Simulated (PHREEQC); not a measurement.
Part of a PHREEQC output (ion-association model, wateq4f.dat) (species under 1e-09 mol/kgw left out):

```
Initial solution 1.

-----------------------------Solution composition------------------------------

	Elements           Molality       Moles

	K                 2.300e-04   2.300e-04
	N(5)              2.802e-01   2.802e-01
	Na                1.060e-04   1.060e-04
	Pb                1.400e-01   1.400e-01
	S(6)              5.300e-05   5.300e-05

----------------------------Description of solution----------------------------

                                       pH  =   4.253      Charge balance
                                       pe  =   4.000
                        Activity of water  =   0.994
                 Ionic strength (mol/kgw)  =   2.922e-01
                       Mass of water (kg)  =   1.000e+00
                 Total alkalinity (eq/kg)  =  -1.131e-17
                       Temperature (°C)  =  20.00
                  Electrical balance (eq)  =  -7.812e-17
 Percent error, 100*(Cat-|An|)/(Cat+|An|)  =  -0.00
                               Iterations  =  11
                                  Total H  = 1.110126e+02
                                  Total O  = 5.634719e+01

----------------------------Distribution of species----------------------------

                                               Log       Log       Log    mole V
   Species          Molality    Activity  Molality  Activity     Gamma  cm³/mol

   H+              7.113e-05   5.581e-05    -4.148    -4.253    -0.105      0.00
   H2O             5.551e+01   9.939e-01     1.744    -0.003     0.000     18.05
K             2.300e-04
   K+              2.300e-04   1.575e-04    -3.638    -3.803    -0.164     (0)
   KSO4-           4.745e-09   3.440e-09    -8.324    -8.463    -0.140     (0)
N(5)          2.802e-01
   NO3-            2.162e-01   1.433e-01    -0.665    -0.844    -0.179     (0)
   PbNO3+          6.405e-02   4.714e-02    -1.194    -1.327    -0.133     (0)
Na            1.060e-04
   Na+             1.060e-04   7.713e-05    -3.975    -4.113    -0.138     (0)
   NaSO4-          1.754e-09   1.271e-09    -8.756    -8.896    -0.140     (0)
Pb            1.400e-01
   Pb+2            7.578e-02   2.224e-02    -1.120    -1.653    -0.533     (0)
   PbNO3+          6.405e-02   4.714e-02    -1.194    -1.327    -0.133     (0)
   Pb2OH+3         6.066e-05   3.844e-06    -4.217    -5.415    -1.198     (0)
   PbSO4           3.970e-05   4.247e-05    -4.401    -4.372     0.029     (0)
   PbOH+           1.049e-05   7.722e-06    -4.979    -5.112    -0.133     (0)
   Pb(SO4)2-2      2.580e-09   7.569e-10    -8.588    -9.121    -0.533     (0)
S(6)          5.300e-05
   PbSO4           3.970e-05   4.247e-05    -4.401    -4.372     0.029     (0)
   SO4-2           1.326e-05   3.396e-06    -4.877    -5.469    -0.592     (0)
   HSO4-           2.351e-08   1.656e-08    -7.629    -7.781    -0.152     (0)
   KSO4-           4.745e-09   3.440e-09    -8.324    -8.463    -0.140     (0)
   Pb(SO4)2-2      2.580e-09   7.569e-10    -8.588    -9.121    -0.533     (0)
   NaSO4-          1.754e-09   1.271e-09    -8.756    -8.896    -0.140     (0)

------------------------------Saturation indices-------------------------------

  Phase               SI** log IAP   log K(293 K,   1 atm)

  Anglesite         0.69     -7.12   -7.82  PbSO4
  H2(g)           -16.51    -19.63   -3.13  H2
  H2O(g)           -1.64     -0.00    1.64  H2O
  Larnakite        -0.07     -0.27   -0.20  PbO:PbSO4
  Litharge         -6.07      6.85   12.92  PbO
  Massicot         -6.27      6.85   13.12  PbO
  Minium          -37.92     37.06   74.97  Pb3O4
  Mirabilite      -12.37    -13.72   -1.35  Na2SO4:10H2O
  O2(g)           -51.90    -54.76   -2.85  O2
  Pb(OH)2          -1.48      6.85    8.32  Pb(OH)2
  Pb2O(OH)2       -12.50     13.70   26.20  PbO:Pb(OH)2
  Pb2O3           -30.83     30.21   61.04  Pb2O3
  Pb3O2SO4         -4.08      6.58   10.66  PbSO4:2PbO
  Pb4(OH)6SO4      -7.68     13.42   21.10  Pb4(OH)6SO4
  Pb4O3SO4         -9.11     13.43   22.54  PbSO4:3PbO
  PbMetal         -13.92     -9.65    4.26  Pb
  PbO:0.3H2O       -6.13      6.85   12.98  PbO:0.33H2O
  Plattnerite     -26.83     23.36   50.18  PbO2
  Thenardite      -13.52    -13.69   -0.17  Na2SO4

**For a gas, SI = log10(fugacity). Fugacity = pressure * phi / 1 atm.
  For ideal gases, phi = 1.
```

Problem. What share of the N does its main species hold, and what mean charge does dissolved N carry?

Solution. NO3- holds 77 % of the N; over all its species the charge per N is -0.54.

No solid was allowed to form. Saturation is exceeded, for instance for Anglesite; the values hold only as long as no solid forms. Rows of some solids may be left out of the saturation table. The pe isn't typed and stays at its default of 4, so the indices of metals, sulfur and redox gases mean little.
